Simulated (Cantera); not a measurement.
Feed: 1 mol TiN, 0.56 mol H₂O, equilibrated at 1548 K and 0.0133 bar.

Method: chemical equilibrium by Gibbs-energy minimisation in Cantera with the NASA 1993 tables (ideal gas, pure condensed phases). Candidate condensed phases: H₂O, Ti, TiN, TiO, TiO₂, Ti₂O₃, Ti₃O₅, Ti₄O₇; 27 gas species. Mutual solubility and eutectic melting of coexisting phases are not modelled. TiN: taken at fixed stoichiometry. Equilibrium is a limit: real reactors are often held back by kinetics, nucleation or transport.

Base state: H₂ 0.750, N₂ 0.250, H₂O 0.000267, H 0.000231 (mole fractions); condensed: TiN(s) + Ti₂O₃(s).

Problem. What changes in the equilibrium state with this change: TiN replaced by BN?

Solution. 
```tsv
species	before	after
H₂	0.750	0.733
N₂	0.250	0.246
HBO₂	0	0.00913
HBO	0	0.00587
B₂O₃	0	0.00421
B₂O₂	0	0.000309
BO	0	4.45e-5
H₂O	0.000267	0.000831
H	0.000231	0.000228
TiN(s), mol	0.627	0
Ti₂O₃(s), mol	0.187	0
BN(s), mol	0	0.628
B₂O₃(l), mol	0	0.177
```
Further candidate phases: B, BN, B₂O₃, B₃O₃H₃.
